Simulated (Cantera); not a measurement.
Feed: 1 mol SiO2, 1.4 mol C, 3.5 mol N2, 3.8 mol CH4, held at 135 Torr.

Equilibrium computed with Cantera from the NASA thermochemical tables; the gas is ideal and each condensed phase is pure. Candidate condensed phases: C, C6H6, C7H8, C8H18, H2O, Si, SiC, SiO2, Si2N2O, Si3N4; 151 gas species. N2 is the only nitrogen source here; it is nearly inert below about 1500 K, so the nitride shown seldom forms there in practice. Mutual solubility and eutectic melting of coexisting phases are not modelled. The tables hold silica as quartz up to 1696 K and as liquid above; real silica turns to tridymite and cristobalite and melts near 1996 K. Gases not in the tables: Si2H6 and higher silanes. Rates play no part.

Task: Which condensed phases are stable at each of these points (T (°C)): 577, 727, 877, 1027, 1177, 1327, 1477, 1627, 1777, 1927, 2077, 2227?

Result: 
```
T (°C)                          condensed phases  Si condensed (%)
------  ----------------------------------------  ----------------
577     C(graphite) + SiO2(β-quartz) + Si2N2O(s)             100.0
727     C(graphite) + SiO2(β-quartz) + Si2N2O(s)             100.0
877     C(graphite) + SiO2(β-quartz) + Si2N2O(s)             100.0
1027    C(graphite) + SiO2(β-quartz) + Si2N2O(s)             100.0
1177                     C(graphite) + Si2N2O(s)             100.0
1327                     C(graphite) + Si2N2O(s)              99.9
1477                        C(graphite) + SiC(s)              99.0
1627                        C(graphite) + SiC(s)              98.5
1777                        C(graphite) + SiC(s)              97.9
1927                        C(graphite) + SiC(s)              96.8
2077                        C(graphite) + SiC(s)              93.7
2227                        C(graphite) + SiC(s)              81.0
```

From 577 °C to 1027 °C the condensed part is C(graphite) + SiO2(β-quartz) + Si2N2O(s). From 1177 °C to 1327 °C the condensed part is C(graphite) + Si2N2O(s). From 1477 °C to 2227 °C the condensed part is C(graphite) + SiC(s).
